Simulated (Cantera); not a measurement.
# Reactions in the system Cl-N-Ti

Cantera with NASA thermochemical tables; ideal gases at 1 bar, condensed phases pure. Values are per mole of reaction as written; species without (g) are pure solids or liquids, kept so even where they would boil at 1 bar. TiN: taken at fixed stoichiometry.

N2(g) + 2 TiCl2 = 4 Cl(g) + 2 TiN

```csv
T (K),ΔH° (kJ),ΔS° (J/K),ΔG° (kJ),log10 K
373,840.6,354.2,708.5,-99.22
398,840.6,354.2,699.6,-91.82
423,840.6,354.2,690.8,-85.30
448,840.7,354.3,681.9,-79.51
473,840.7,354.5,673.1,-74.33
498,840.8,354.6,664.2,-69.67
523,840.9,354.8,655.3,-65.45
```

Ti + 3 Cl(g) = TiCl3(g)

```csv
T (K),ΔH° (kJ),ΔS° (J/K),ΔG° (kJ),log10 K
373,-904.5,-213.2,-825.0,115.53
398,-904.9,-214.2,-819.6,107.57
423,-905.3,-215.1,-814.3,100.55
448,-905.6,-216.0,-808.9,94.31
473,-906.0,-216.7,-803.5,88.73
498,-906.3,-217.5,-798.0,83.70
523,-906.7,-218.1,-792.6,79.16
```

N2(g) + 6 TiCl2 = 4 TiCl3 + 2 TiN

```csv
T (K),ΔH° (kJ),ΔS° (J/K),ΔG° (kJ),log10 K
373,-468.3,-92.8,-433.7,60.73
398,-468.0,-92.0,-431.4,56.62
423,-467.7,-91.2,-429.1,52.99
448,-467.4,-90.5,-426.8,49.77
473,-467.1,-89.9,-424.6,46.89
498,-466.9,-89.4,-422.3,44.30
523,-466.7,-89.0,-420.1,41.96
```

4 TiCl3(g) + N(g) = 3 TiCl4 + TiN

```tsv
T (K)	ΔH° (kJ)	ΔS° (J/K)	ΔG° (kJ)	log10 K
373	-1054.0	-598.5	-830.7	116.33
398	-1050.2	-588.8	-815.9	107.08
423	-1046.6	-579.9	-801.3	98.94
448	-1043.0	-571.7	-786.9	91.74
473	-1039.4	-563.9	-772.7	85.33
498	-1035.9	-556.7	-758.7	79.57
523	-1032.4	-549.8	-744.8	74.39
```
